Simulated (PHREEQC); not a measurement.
PHREEQC input (ion-association model, phreeqc.dat):

```
SOLUTION 1
  temp 25
  units mol/kgw
  pH 7 charge
  N(5) 0.17
  S(6) 0.00072
  Cu(2) 0.00033
  Mn(2) 0.00039
END
```

Output (species under 1e-08 mol/kgw left out):

```
Initial solution 1.

-----------------------------Solution composition------------------------------

	Elements           Molality       Moles

	Cu(2)             3.300e-04   3.300e-04
	Mn(2)             3.900e-04   3.900e-04
	N(5)              1.700e-01   1.700e-01
	S(6)              7.200e-04   7.200e-04

----------------------------Description of solution----------------------------

                                       pH  =   0.866      Charge balance
                                       pe  =   4.000
    Specific Conductance (µS/cm,  25°C)  = 57116
                        Density (g/cm³)  =   1.00275
                               Volume (L)  =   1.00805
                        Activity of water  =   0.994
                 Ionic strength (mol/kgw)  =   1.716e-01
                       Mass of water (kg)  =   1.000e+00
                 Total alkalinity (eq/kg)  =  -1.700e-01
                       Temperature (°C)  =  25.00
                  Electrical balance (eq)  =   1.921e-16
 Percent error, 100*(Cat-|An|)/(Cat+|An|)  =   0.00
                               Iterations  =  10
                                  Total H  = 1.111824e+02
                                  Total O  = 5.601910e+01

----------------------------Distribution of species----------------------------

                                               Log       Log       Log    mole V
   Species          Molality    Activity  Molality  Activity     Gamma  cm³/mol

   H+              1.694e-01   1.361e-01    -0.771    -0.866    -0.095      0.00
   H2O             5.551e+01   9.942e-01     1.744    -0.003     0.000     18.07
Cu(2)         3.300e-04
   Cu+2            3.292e-04   1.128e-04    -3.482    -3.948    -0.465    -25.80
   CuSO4           7.643e-07   7.951e-07    -6.117    -6.100     0.017     13.09
Mn(2)         3.900e-04
   Mn+2            3.820e-04   1.308e-04    -3.418    -3.883    -0.465    -17.68
   Mn(NO3)2        7.250e-06   7.542e-06    -5.140    -5.122     0.017     41.04
   MnSO4           7.723e-07   8.034e-07    -6.112    -6.095     0.017     22.54
N(5)          1.700e-01
   NO3-            1.700e-01   1.203e-01    -0.770    -0.920    -0.150     29.87
   Mn(NO3)2        7.250e-06   7.542e-06    -5.140    -5.122     0.017     41.04
S(6)          7.200e-04
   HSO4-           6.068e-04   4.570e-04    -3.217    -3.340    -0.123     40.62
   SO4-2           1.117e-04   3.453e-05    -3.952    -4.462    -0.510     15.96
   MnSO4           7.723e-07   8.034e-07    -6.112    -6.095     0.017     22.54
   CuSO4           7.643e-07   7.951e-07    -6.117    -6.100     0.017     13.09

------------------------------Saturation indices-------------------------------

  Phase               SI** log IAP   log K(298 K,   1 atm)

  H2(g)            -9.78    -12.88   -3.10  H2
  H2O(g)           -1.51     -0.00    1.50  H2O
  Hausmannite     -57.76      3.27   61.03  Mn3O4
  Manganite       -22.63      2.71   25.34  MnOOH
  O2(g)           -63.73    -66.62   -2.89  O2
  Pyrochroite     -17.36     -2.16   15.20  Mn(OH)2
  Pyrolusite      -33.81      7.57   41.38  MnO2:H2O

**For a gas, SI = log10(fugacity). Fugacity = pressure * phi / 1 atm.
  For ideal gases, phi = 1.
```

This is a speciation only: nothing precipitates in the calculation. Rows of some solids may be left out of the saturation table. The pe isn't typed and stays at its default of 4, so the indices of metals, sulfur and redox gases mean little.
